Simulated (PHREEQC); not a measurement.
PHREEQC input (ion-association model, phreeqc.dat):

```
SOLUTION 1
  temp 25
  units mol/kgw
  pH 7 charge
  F 0.048
  P 0.00014
  Na 0.00028
END
```

Output:

```
Initial solution 1.

-----------------------------Solution composition------------------------------

	Elements           Molality       Moles

	F                 4.800e-02   4.800e-02
	Na                2.800e-04   2.800e-04
	P                 1.400e-04   1.400e-04

----------------------------Description of solution----------------------------

                                       pH  =   2.255      Charge balance
                                       pe  =   4.000
    Specific Conductance (µS/cm,  25°C)  = 2272
                        Density (g/cm³)  =   0.99749
                               Volume (L)  =   1.00349
                        Activity of water  =   0.999
                 Ionic strength (mol/kgw)  =   6.277e-03
                       Mass of water (kg)  =   1.000e+00
                 Total alkalinity (eq/kg)  =  -4.786e-02
                       Temperature (°C)  =  25.00
                  Electrical balance (eq)  =   9.487e-16
 Percent error, 100*(Cat-|An|)/(Cat+|An|)  =   0.00
                               Iterations  =   9
                                  Total H  = 1.110606e+02
                                  Total O  = 5.550678e+01

----------------------------Distribution of species----------------------------

                                               Log       Log       Log    mole V
   Species          Molality    Activity  Molality  Activity     Gamma  cm³/mol

   H+              5.998e-03   5.562e-03    -2.222    -2.255    -0.033      0.00
   OH-             1.980e-12   1.818e-12   -11.703   -11.740    -0.037     -4.06
   H2O             5.551e+01   9.991e-01     1.744    -0.000     0.000     18.07
F             4.800e-02
   HF              4.096e-02   4.102e-02    -1.388    -1.387     0.001     12.50
   F-              5.355e-03   4.917e-03    -2.271    -2.308    -0.037     -1.27
   HF2-            8.418e-04   7.740e-04    -3.075    -3.111    -0.036     22.11
   NaF             7.263e-07   7.274e-07    -6.139    -6.138     0.001      7.26
H(0)          4.374e-16
   H2              2.187e-16   2.190e-16   -15.660   -15.660     0.001     28.61
Na            2.800e-04
   Na+             2.793e-04   2.570e-04    -3.554    -3.590    -0.036     -1.41
   NaF             7.263e-07   7.274e-07    -6.139    -6.138     0.001      7.26
   NaHPO4-         4.466e-13   4.117e-13   -12.350   -12.385    -0.035     33.90
   NaOH            4.667e-26   4.673e-26   -25.331   -25.330     0.001     (0)
O(0)          0.000e+00
   O2              0.000e+00   0.000e+00   -61.062   -61.062     0.001     30.40
P             1.400e-04
   H2PO4-          7.983e-05   7.358e-05    -4.098    -4.133    -0.035     33.26
   H3PO4           6.017e-05   6.025e-05    -4.221    -4.220     0.001     47.41
   HPO4-2          1.142e-09   8.213e-10    -8.942    -9.085    -0.143      6.89
   NaHPO4-         4.466e-13   4.117e-13   -12.350   -12.385    -0.035     33.90
   PO4-3           1.421e-19   6.657e-20   -18.847   -19.177    -0.329    -22.84

------------------------------Saturation indices-------------------------------

  Phase               SI** log IAP   log K(298 K,   1 atm)

  H2(g)           -12.56    -15.66   -3.10  H2
  H2O(g)           -1.50     -0.00    1.50  H2O
  O2(g)           -58.17    -61.06   -2.89  O2

**For a gas, SI = log10(fugacity). Fugacity = pressure * phi / 1 atm.
  For ideal gases, phi = 1.
```

No solid was allowed to form. Complexes and solids missing from the database can't appear. Rows of some solids may be left out of the saturation table. The pe isn't typed and stays at its default of 4, so the indices of metals, sulfur and redox gases mean little. The printed conductance leaves out ions that have no diffusion coefficient in the database.
